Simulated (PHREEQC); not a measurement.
Predominance of Fe at 25 °C: total Fe 4e-06 mol/kgw, in an inert sodium salt; pH is set by adding NaOH or an inert acid, and the ionic strength runs from 0.0010 to 0.62 mol/kgw over the map. No CO2 enters from the air. The second axis is log10 of total P in mol/kgw; Fe is present as Fe(3), under 0.21 atm of O2. Only these solids could form: Goethite, Strengite.  Each point names the form that holds most of the Fe.

The numbers come from PHREEQC with the ion-association model, wateq4f.dat.

```
log total P | pH from 1 to 13 in steps of 0.75
  -1.2 | B  B  C  C  C  A  A  A  A  A  A  A  A  A  A  A  A
 -1.53 | B  B  C  C  C  A  A  A  A  A  A  A  A  A  A  A  A
 -1.87 | B  B  C  C  A  A  A  A  A  A  A  A  A  A  A  A  A
  -2.2 | B  B  C  C  A  A  A  A  A  A  A  A  A  A  A  A  A
 -2.53 | B  B  C  A  A  A  A  A  A  A  A  A  A  A  A  A  A
 -2.87 | B  B  C  A  A  A  A  A  A  A  A  A  A  A  A  A  A
  -3.2 | B  B  A  A  A  A  A  A  A  A  A  A  A  A  A  A  A
 -3.53 | B  B  A  A  A  A  A  A  A  A  A  A  A  A  A  A  A
 -3.87 | B  B  A  A  A  A  A  A  A  A  A  A  A  A  A  A  A
  -4.2 | D  B  A  A  A  A  A  A  A  A  A  A  A  A  A  A  A
 -4.53 | D  B  A  A  A  A  A  A  A  A  A  A  A  A  A  A  A
 -4.87 | D  D  A  A  A  A  A  A  A  A  A  A  A  A  A  A  A
  -5.2 | D  D  A  A  A  A  A  A  A  A  A  A  A  A  A  A  A
```

Key: A = Goethite (solid), B = FeH2PO4+2, C = Strengite (solid), D = Fe+3.

Phases and species missing from the database can't appear, and slow reactions may keep a real system off this map. H3PO4, which wateq4f.dat lacks, is added to it with the constant of phreeqc.dat.
